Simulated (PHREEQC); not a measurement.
PHREEQC input (Pitzer model, pitzer.dat):

```
SOLUTION 1
  temp 25
  units mol/kgw
  pH 7 charge
  Cl 0.7
  Sr 0.35
END
```

Output:

```
Initial solution 1.

-----------------------------Solution composition------------------------------

	Elements           Molality       Moles

	Cl                7.000e-01   7.000e-01
	Sr                3.500e-01   3.500e-01

----------------------------Description of solution----------------------------

                                       pH  =   6.806      Charge balance
                                       pe  =   4.000
    Specific Conductance (µS/cm,  25°C)  = 49707
                        Density (g/cm³)  =   1.04448
                               Volume (L)  =   1.01054
                        Activity of water  =   0.984
                 Ionic strength (mol/kgw)  =   1.050e+00
                       Mass of water (kg)  =   1.000e+00
                 Total alkalinity (eq/kg)  =   3.060e-15
                       Temperature (°C)  =  25.00
                  Electrical balance (eq)  =   3.574e-11
 Percent error, 100*(Cat-|An|)/(Cat+|An|)  =   0.00
                               Iterations  =   5
                         Gamma iterations  =   3
                      Osmotic coefficient  =   0.87347
                         Density of water  =   0.99704
                                  Total H  = 1.110124e+02
                                  Total O  = 5.550622e+01

----------------------------Distribution of species----------------------------

                                                    MacInnes  MacInnes
                                MacInnes       Log       Log       Log    mole V
   Species          Molality    Activity  Molality  Activity     Gamma  cm³/mol

   OH-             1.941e-07   6.363e-08    -6.712    -7.196    -0.484     -2.03
   H+              1.941e-07   1.565e-07    -6.712    -6.806    -0.094      0.00
   H2O             5.551e+01   9.836e-01     1.744    -0.007     0.000     18.07
Cl            7.000e-01
   Cl-             7.000e-01   4.211e-01    -0.155    -0.376    -0.221     18.97
Sr            3.500e-01
   Sr+2            3.500e-01   8.397e-02    -0.456    -1.076    -0.620    -16.30

------------------------------Saturation indices-------------------------------

  Phase               SI** log IAP   log K(298 K,   1 atm)

  H2O(g)           -1.51     -0.01    1.50  H2O

**For a gas, SI = log10(fugacity). Fugacity = pressure * phi / 1 atm.
  For ideal gases, phi = 1.
```

No solid was allowed to form. Rows of some solids may be left out of the saturation table. The pe isn't typed and stays at its default of 4, so the indices of metals, sulfur and redox gases mean little.
